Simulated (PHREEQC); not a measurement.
**Brine**

Solution (25 °C): 0.025 mol/kgw K2CO3, 0.0022 mol/kgw KCl and 0.048 mol/kgw KBr. Closed to the air; pH follows from the charge balance.

Equilibrium calculation in PHREEQC: Pitzer model, pitzer.dat.

Problem. Give the saturation index SI = log(IAP/K) of Sylvite (KCl), Kalicinite (KHCO3), before anything precipitates. Which could form?

Solution. Sylvite -4.81; Kalicinite -4.41. All of them are undersaturated. (pH 11.12.)
